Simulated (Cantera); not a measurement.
An adiabatic, constant-pressure homogeneous reactor starts with C₂H₄ : O₂ : N₂ = 1 : 3.75 : 14.1 (molar parts), equivalence ratio 0.80, at 1125 K and 1.00 bar. Integrator tolerance rtol = 1e-08.

Model: GRI-Mech 3.0 (53 species, 325 reactions), integrated in Cantera. GRI-Mech 3.0 was tuned for natural gas; its chemistry of ethylene as a main component is partial and can be far from experiment.

Question: What does this change do: pressure from 1.00 bar to 0.340 bar?

Answer: 
```
quantity                                                              before                                      after
---------------------------------  -----------------------------------------  -----------------------------------------
time of steepest temperature rise                                    2.83 ms                                    1.81 ms
temperature at 0.100 s                                                2583 K                                     2526 K
equilibrium temperature                                               2583 K                                     2526 K
x(C₂H₄) at 0.100 s                     <1e-12 (gas-phase equilibrium <1e-12)      <1e-12 (gas-phase equilibrium <1e-12)
x(O₂) at 0.100 s                       0.0419 (gas-phase equilibrium 0.0419)      0.0439 (gas-phase equilibrium 0.0439)
x(NO) at 0.100 s                       0.0114 (gas-phase equilibrium 0.0114)      0.0106 (gas-phase equilibrium 0.0106)
x(CH₃) at 0.100 s                      <1e-12 (gas-phase equilibrium <1e-12)      <1e-12 (gas-phase equilibrium <1e-12)
x(CH₂O) at 0.100 s                 3.63e-11 (gas-phase equilibrium 3.63e-11)  1.81e-11 (gas-phase equilibrium 1.81e-11)
x(OH) at 0.100 s                       0.0120 (gas-phase equilibrium 0.0120)      0.0132 (gas-phase equilibrium 0.0132)
```
